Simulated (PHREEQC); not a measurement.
PHREEQC input (ion-association model, wateq4f.dat):

```
SOLUTION_MASTER_SPECIES
  Tma  Tma+  0  Tma  74.145  # tetramethylammonium, taken as a free cation
SOLUTION_SPECIES
  Tma+ = Tma+
    -log_k 0
    -gamma 4.0 0
SOLUTION 1
  temp 25
  units mmol/kgw
  pH 7 charge
  Tma 9.1
  C(4) 4
END
```

Output (species under 1e-10 mol/kgw left out):

```
Initial solution 1.

-----------------------------Solution composition------------------------------

	Elements           Molality       Moles

	C(4)              4.000e-03   4.000e-03
	Tma               9.100e-03   9.100e-03

----------------------------Description of solution----------------------------

                                       pH  =  11.128      Charge balance
                                       pe  =   4.000
                        Activity of water  =   1.000
                 Ionic strength (mol/kgw)  =   1.269e-02
                       Mass of water (kg)  =   1.000e+00
                 Total alkalinity (eq/kg)  =   9.100e-03
                       Total CO2 (mol/kg)  =   4.000e-03
                       Temperature (°C)  =  25.00
                  Electrical balance (eq)  =  -1.668e-13
 Percent error, 100*(Cat-|An|)/(Cat+|An|)  =  -0.00
                               Iterations  =   8
                                  Total H  = 1.110144e+02
                                  Total O  = 5.551973e+01

----------------------------Distribution of species----------------------------

                                               Log       Log       Log    mole V
   Species          Molality    Activity  Molality  Activity     Gamma  cm³/mol

   OH-             1.510e-03   1.343e-03    -2.821    -2.872    -0.051     (0)
   H2O             5.551e+01   9.998e-01     1.744    -0.000     0.000     18.07
C(4)          4.000e-03
   CO3-2           3.590e-03   2.310e-03    -2.445    -2.636    -0.192     (0)
   HCO3-           4.098e-04   3.670e-04    -3.387    -3.435    -0.048     (0)
   CO2             6.134e-09   6.152e-09    -8.212    -8.211     0.001     (0)
Tma           9.100e-03
   Tma+            9.100e-03   8.110e-03    -2.041    -2.091    -0.050     (0)

------------------------------Saturation indices-------------------------------

  Phase               SI** log IAP   log K(298 K,   1 atm)

  CO2(g)           -6.74     -8.21   -1.47  CO2
  H2(g)           -30.26    -33.41   -3.15  H2
  H2O(g)           -1.51     -0.00    1.51  H2O
  O2(g)           -22.68    -25.57   -2.89  O2

**For a gas, SI = log10(fugacity). Fugacity = pressure * phi / 1 atm.
  For ideal gases, phi = 1.
```

Precipitation was switched off in this run. Species that the database lacks are ignored. (CH3)4N+ isn't in the database: it is added as a free cation with an ion size of 4 Å. Rows of some solids may be left out of the saturation table. The pe isn't typed and stays at its default of 4, so the indices of metals, sulfur and redox gases mean little.
